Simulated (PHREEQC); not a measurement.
Brackish or sea water

A made-up water analysis in mg/L, 25 °C, pH 6.29, pe 13: Na 2190; K 51.4; Ca 9.88; Mg 50.6; Cl 3350; S(6) as SO4 112; Alkalinity as HCO3 300; Sr 192; Zn 16.5; O(0) (dissolved oxygen) 3.98.

Valence states are taken as typed.

Equilibrium calculation in PHREEQC: ion-association model, phreeqc.dat.

This is a speciation only: nothing precipitates in the calculation.

Question: Estimate the specific conductance, charge-balance error.

Answer: specific conductance 10700 µS/cm; charge-balance error 2.1 %.

Question: In which forms is Sr present?

Answer: Sr+2 95 %, SrHCO3+ 2.6 %, SrSO4 2.3 % of the Sr.

Saturation is exceeded, for instance for Celestite; the values hold only as long as no solid forms. The database's zinc carbonate complexes are estimates, stronger than later reviews accept.
